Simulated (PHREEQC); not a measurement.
Part of a PHREEQC output (Pitzer model, pitzer.dat) (species under 1e-09 mol/kgw left out):

```
Initial solution 1.

-----------------------------Solution composition------------------------------

	Elements           Molality       Moles

	B                 5.600e-03   5.600e-03
	Ca                2.700e+00   2.700e+00
	Cl                5.400e+00   5.400e+00
	Na                2.800e-03   2.800e-03
	Si                4.700e-05   4.700e-05

----------------------------Description of solution----------------------------

                                       pH  =   6.550      Charge balance
                                       pe  =   4.000
    Specific Conductance (µS/cm,  25°C)  = 133312
                        Density (g/cm³)  =   1.20742
                               Volume (L)  =   1.07678
                        Activity of water  =   0.785
                 Ionic strength (mol/kgw)  =   8.098e+00
                       Mass of water (kg)  =   1.000e+00
                 Total alkalinity (eq/kg)  =   2.800e-03
                       Temperature (°C)  =  25.00
                  Electrical balance (eq)  =   1.072e-10
 Percent error, 100*(Cat-|An|)/(Cat+|An|)  =   0.00
                               Iterations  =  20
                         Gamma iterations  =   7
                      Osmotic coefficient  =   1.65368
                         Density of water  =   0.99704
                                  Total H  = 1.110322e+02
                                  Total O  = 5.552600e+01

----------------------------Distribution of species----------------------------

                                                    MacInnes  MacInnes
                                MacInnes       Log       Log       Log    mole V
   Species          Molality    Activity  Molality  Activity     Gamma  cm³/mol

   OH-             2.820e-06   2.822e-08    -5.550    -7.549    -2.000      7.38
   H+              3.824e-08   2.817e-07    -7.418    -6.550     0.867      0.00
   H2O             5.551e+01   7.855e-01     1.744    -0.105     0.000     18.07
B             5.600e-03
   B(OH)3          2.803e-03   7.486e-03    -2.552    -2.126     0.427     39.23
   CaB(OH)4+       2.459e-03   5.945e-03    -2.609    -2.226     0.383     (0)
   B(OH)4-         3.372e-04   1.204e-05    -3.472    -4.919    -1.447     (0)
   B3O3(OH)4-      2.724e-07   7.157e-08    -6.565    -7.145    -0.580     (0)
   B4O5(OH)4-2     1.444e-08   5.999e-12    -7.841   -11.222    -3.381     (0)
Ca            2.700e+00
   Ca+2            2.698e+00   1.106e+01     0.431     1.044     0.613    -13.47
   CaB(OH)4+       2.459e-03   5.945e-03    -2.609    -2.226     0.383     (0)
Cl            5.400e+00
   Cl-             5.400e+00   3.591e+00     0.732     0.555    -0.177     20.38
Na            2.800e-03
   Na+             2.800e-03   6.926e-03    -2.553    -2.160     0.393      1.68
Si            4.700e-05
   H4SiO4          4.580e-05   1.654e-04    -4.339    -3.781     0.558     52.08
   H3SiO4-         1.202e-06   8.658e-08    -5.920    -7.063    -1.142     30.63

------------------------------Saturation indices-------------------------------

  Phase               SI** log IAP   log K(298 K,   1 atm)

  Borax           -12.71     -0.25   12.46  Na2(B4O5(OH)4):8H2O
  Boric_acid,s     -2.10     -2.13   -0.03  B(OH)3
  Chalcedony       -0.02     -3.57   -3.55  SiO2
  H2O(g)           -1.61     -0.10    1.50  H2O
  Halite           -3.19     -1.60    1.58  NaCl
  NaB5O8:5H2O     -11.92     -6.03    5.89  NaB5O8:5H2O
  NaBO2:4H2O       -7.62      1.95    9.57  NaBO2:4H2O
  Portlandite      -8.87    -14.06   -5.19  Ca(OH)2
  Quartz            0.41     -3.57   -3.98  SiO2
  SiO2(a)          -0.91     -3.57   -2.66  SiO2

**For a gas, SI = log10(fugacity). Fugacity = pressure * phi / 1 atm.
  For ideal gases, phi = 1.
```

Problem. What share of the Si does its main species hold, and what mean charge does dissolved Si carry?

Solution. H4SiO4 holds 97 % of the Si; over all its species the charge per Si is -0.03.

Precipitation was switched off in this run. Complexes and solids missing from the database can't appear. In brines, pH and single-ion activities rest on the MacInnes convention. Rows of some solids may be left out of the saturation table. The pe isn't typed and stays at its default of 4, so the indices of metals, sulfur and redox gases mean little.
